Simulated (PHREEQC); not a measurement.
Predominance of Fe at 25 °C: total Fe 2e-05 mol/kgw, in an inert sodium salt; pH is set by adding NaOH or an inert acid, and the ionic strength runs from 0.10 to 0.24 mol/kgw over the map. No CO2 enters from the air. The second axis is pe, inside the stability field of water, with full redox equilibrium. The run lets Hematite, Magnetite precipitate or redissolve, and no other solid.  Each point names the form that holds most of the Fe.

All values are PHREEQC results (ion-association model, wateq4f.dat), not measurements.

Task: Which form predominates at each of these points? (1) pH 1, pe 3 (Eh 0.18 V); (2) pH 10, pe -8 (Eh -0.47 V); (3) pH 12, pe -5 (Eh -0.30 V); (4) pH 1, pe 6 (Eh 0.35 V); (5) pH 13, pe -11 (Eh -0.65 V); (6) pH 12, pe -1 (Eh -0.06 V).

Result: (1) Fe+2; (2) Magnetite (solid); (3) Hematite (solid); (4) Fe+2; (5) Magnetite (solid); (6) Hematite (solid).

Phases and species missing from the database can't appear, and slow reactions may keep a real system off this map.  Solid Fe(OH)2 and iron metal are not in the database.
